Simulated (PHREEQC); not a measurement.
PHREEQC input (Pitzer model, pitzer.dat):

```
SOLUTION 1
  temp 25
  units mol/kgw
  pH 7 charge
  C(4) 1.5
  K 3.091
  Br 0.091
END
```

Output (species under 1e-10 mol/kgw left out):

```
Initial solution 1.

-----------------------------Solution composition------------------------------

	Elements           Molality       Moles

	Br                9.100e-02   9.100e-02
	C(4)              1.500e+00   1.500e+00
	K                 3.091e+00   3.091e+00

----------------------------Description of solution----------------------------

                                       pH  =  12.066      Charge balance
                                       pe  =   4.000
    Specific Conductance (µS/cm,  25°C)  = 120648
                        Density (g/cm³)  =   1.15882
                               Volume (L)  =   1.05131
                        Activity of water  =   0.929
                 Ionic strength (mol/kgw)  =   4.583e+00
                       Mass of water (kg)  =   1.000e+00
                 Total alkalinity (eq/kg)  =   3.000e+00
                       Total CO2 (mol/kg)  =   1.500e+00
                       Temperature (°C)  =  25.00
                  Electrical balance (eq)  =  -4.072e-12
 Percent error, 100*(Cat-|An|)/(Cat+|An|)  =  -0.00
                               Iterations  =  16
                         Gamma iterations  =   4
                      Osmotic coefficient  =   0.87220
                         Density of water  =   0.99704
                                  Total H  = 1.110277e+02
                                  Total O  = 6.001385e+01

----------------------------Distribution of species----------------------------

                                                    MacInnes  MacInnes
                                MacInnes       Log       Log       Log    mole V
   Species          Molality    Activity  Molality  Activity     Gamma  cm³/mol

   OH-             7.634e-03   1.094e-02    -2.117    -1.961     0.156      2.88
   H2O             5.551e+01   9.290e-01     1.744    -0.032     0.000     18.07
Br            9.100e-02
   Br-             9.100e-02   5.821e-02    -1.041    -1.235    -0.194     26.06
C(4)          1.500e+00
   CO3-2           1.492e+00   1.981e-01     0.174    -0.703    -0.877      6.79
   HCO3-           7.634e-03   3.718e-03    -2.117    -2.430    -0.312     34.31
   CO2             5.508e-09   7.550e-09    -8.259    -8.122     0.137     34.43
K             3.091e+00
   K+              3.091e+00   1.410e+00     0.490     0.149    -0.341     11.50

------------------------------Saturation indices-------------------------------

  Phase               SI** log IAP   log K(298 K,   1 atm)

  CO2(g)           -6.65     -8.12   -1.47  CO2
  H2O(g)           -1.53     -0.03    1.50  H2O
  Kalicinite       -2.68    -12.62   -9.94  KHCO3

**For a gas, SI = log10(fugacity). Fugacity = pressure * phi / 1 atm.
  For ideal gases, phi = 1.
```

No solid was allowed to form. In brines, pH and single-ion activities rest on the MacInnes convention. Rows of some solids may be left out of the saturation table. The pe isn't typed and stays at its default of 4, so the indices of metals, sulfur and redox gases mean little.
